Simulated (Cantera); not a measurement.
An adiabatic, constant-volume homogeneous reactor starts with C2H4 : O2 : N2 = 1 : 4.69 : 22 (molar parts), equivalence ratio 0.64, at 1000 K and 1.01 bar. Integrator tolerance rtol = 1e-08.

Detailed kinetics in Cantera: GRI-Mech 3.0 (53 species, 325 reactions). GRI-Mech 3.0 was tuned for natural gas; its chemistry of ethylene as a main component is partial and can be far from experiment.

Question: What does this change do: C2H4 1 to 1.3 parts?

Answer: 
| quantity | before | after |
|---|---|---|
| time of steepest temperature rise | 0.215 s | 0.257 s |
| temperature at 3.00 s | 2465 K | 2663 K |
| equilibrium temperature | 2465 K | 2663 K |
| x(C2H4) at 3.00 s | <1e-12 (gas-phase equilibrium <1e-12) | <1e-12 (gas-phase equilibrium <1e-12) |
| x(O2) at 3.00 s | 0.0559 (gas-phase equilibrium 0.0559) | 0.0303 (gas-phase equilibrium 0.0303) |
| x(CH2CO) at 3.00 s | <1e-12 (gas-phase equilibrium <1e-12) | <1e-12 (gas-phase equilibrium <1e-12) |
| x(HO2) at 3.00 s | 5.00e-6 (gas-phase equilibrium 5.00e-6) | 5.81e-6 (gas-phase equilibrium 5.81e-6) |
| x(C2H2) at 3.00 s | <1e-12 (gas-phase equilibrium <1e-12) | <1e-12 (gas-phase equilibrium <1e-12) |
| x(H) at 3.00 s | 0.000413 (gas-phase equilibrium 0.000413) | 0.00179 (gas-phase equilibrium 0.00179) |
| x(N2O) at 3.00 s | 9.80e-7 (gas-phase equilibrium 9.80e-7) | 1.03e-6 (gas-phase equilibrium 1.03e-6) |

Question: What does this change do: initial temperature 1000 to 1250 K?

Answer: 
| quantity | before | after |
|---|---|---|
| time of steepest temperature rise | 0.215 s | 0.196 ms |
| temperature at 3.00 s | 2465 K | 2591 K |
| equilibrium temperature | 2465 K | 2591 K |
| x(C2H4) at 3.00 s | <1e-12 (gas-phase equilibrium <1e-12) | <1e-12 (gas-phase equilibrium <1e-12) |
| x(O2) at 3.00 s | 0.0559 (gas-phase equilibrium 0.0559) | 0.0557 (gas-phase equilibrium 0.0557) |
| x(CH2CO) at 3.00 s | <1e-12 (gas-phase equilibrium <1e-12) | <1e-12 (gas-phase equilibrium <1e-12) |
| x(HO2) at 3.00 s | 5.00e-6 (gas-phase equilibrium 5.00e-6) | 6.45e-6 (gas-phase equilibrium 6.45e-6) |
| x(C2H2) at 3.00 s | <1e-12 (gas-phase equilibrium <1e-12) | <1e-12 (gas-phase equilibrium <1e-12) |
| x(H) at 3.00 s | 0.000413 (gas-phase equilibrium 0.000413) | 0.00106 (gas-phase equilibrium 0.00106) |
| x(N2O) at 3.00 s | 9.80e-7 (gas-phase equilibrium 9.80e-7) | 1.11e-6 (gas-phase equilibrium 1.11e-6) |
